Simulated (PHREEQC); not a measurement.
# Polishing slurry liquid: an equilibrium model

Make-up at 25 °C: 0.25 mol K2CO3, 0.00043 mol Fe(NO3)3 and 4.5e-05 mol CO2 per kg of water. Closed to the air; pH follows from the charge balance.

All values are PHREEQC results (ion-association model, phreeqc.dat), not measurements.

### Question
Give the saturation index SI = log(IAP/K) of Fe(OH)3(a) (Fe(OH)3), Hematite (Fe2O3), Goethite (FeOOH), before anything precipitates. Which could form?

### Answer
Fe(OH)3(a) +1.76; Hematite +17.33; Goethite +7.66. Supersaturated: Fe(OH)3(a), Hematite, Goethite. (pH 11.41.)

Caution: at this ionic strength the ion-association model is outside its range; a Pitzer model would be the better tool where its parameters exist.
